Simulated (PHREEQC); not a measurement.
Part of a PHREEQC output (ion-association model, phreeqc.dat) (species under 1e-09 mol/kgw left out):

```
Initial solution 1.

-----------------------------Solution composition------------------------------

	Elements           Molality       Moles

	Cl                1.300e-03   1.300e-03
	F                 2.904e-02   2.904e-02
	Tma               3.600e-05   3.600e-05

----------------------------Description of solution----------------------------

                                       pH  =   2.296      Charge balance
                                       pe  =   4.000
    Specific Conductance (µS/cm,  20°C)  = 1860
                        Density (g/cm³)  =   0.99851
                               Volume (L)  =   1.00213
                        Activity of water  =   0.999
                 Ionic strength (mol/kgw)  =   5.471e-03
                       Mass of water (kg)  =   1.000e+00
                 Total alkalinity (eq/kg)  =  -3.030e-02
                       Temperature (°C)  =  20.00
                  Electrical balance (eq)  =  -2.706e-16
 Percent error, 100*(Cat-|An|)/(Cat+|An|)  =  -0.00
                               Iterations  =   8
                                  Total H  = 1.110427e+02
                                  Total O  = 5.550622e+01

----------------------------Distribution of species----------------------------

                                               Log       Log       Log    mole V
   Species          Molality    Activity  Molality  Activity     Gamma  cm³/mol

   H+              5.435e-03   5.064e-03    -2.265    -2.296    -0.031      0.00
   H2O             5.551e+01   9.994e-01     1.744    -0.000     0.000     18.05
Cl            1.300e-03
   Cl-             1.300e-03   1.201e-03    -2.886    -2.920    -0.034     17.95
F             2.904e-02
   HF              2.452e-02   2.455e-02    -1.610    -1.610     0.001     12.26
   F-              3.826e-03   3.534e-03    -2.417    -2.452    -0.034     -1.35
   HF2-            3.452e-04   3.192e-04    -3.462    -3.496    -0.034     21.85
Tma           3.600e-05
   Tma+            3.600e-05   3.328e-05    -4.444    -4.478    -0.034     (0)

------------------------------Saturation indices-------------------------------

  Phase               SI** log IAP   log K(293 K,   1 atm)

  H2(g)           -12.63    -15.72   -3.09  H2
  H2O(g)           -1.63     -0.00    1.63  H2O
  O2(g)           -59.73    -62.58   -2.85  O2

**For a gas, SI = log10(fugacity). Fugacity = pressure * phi / 1 atm.
  For ideal gases, phi = 1.
```

Problem. What share of the F does its main species hold, and what mean charge does dissolved F carry?

Solution. HF holds 84 % of the F; over all its species the charge per F is -0.14.

This is a speciation only: nothing precipitates in the calculation. (CH3)4N+ isn't in the database: it is added as a free cation with an ion size of 4 Å. Rows of some solids may be left out of the saturation table. The pe isn't typed and stays at its default of 4, so the indices of metals, sulfur and redox gases mean little. The printed conductance leaves out ions that have no diffusion coefficient in the database.
